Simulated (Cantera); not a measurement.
Charge: 1 mol CHF3, 0.0067 mol CH4, at 850 °C and 75.0 Torr.

Equilibrium computed with Cantera from the NASA thermochemical tables; the gas is ideal and each condensed phase is pure. Candidate condensed phases: C, C6H6, C7H8, C8H18; 95 gas species. Gases not in the tables: C2F6 and larger saturated fluorocarbons. The numbers say what is thermodynamically allowed, not how fast it happens.

Base state: HF 0.675, CF4 0.325 (mole fractions); condensed: C(graphite).

Question: What changes in the equilibrium state with this change: temperature from 850 °C to 2075 °C?

Answer: 
```json
[
 {"species": "HF", "before": "0.675", "after": "0.582"},
 {"species": "CF4", "before": "0.325", "after": "0.170"},
 {"species": "CF2", "before": "4.03e-8", "after": "0.167"},
 {"species": "F", "before": "1.69e-9", "after": "0.0690"},
 {"species": "CF3", "before": "5.27e-8", "after": "0.0101"},
 {"species": "CF", "before": "<1e-9", "after": "0.00137"},
 {"species": "H", "before": "<1e-9", "after": "1.77e-5"},
 {"species": "C2F4", "before": "<1e-9", "after": "1.20e-5"},
 {"species": "CHF3", "before": "1.69e-6", "after": "1.21e-5"},
 {"species": "C(graphite), mol", "before": "0.513", "after": "0.390"}
]
```
The tables' values for C2F4 are old estimates; treat these amounts as uncertain.
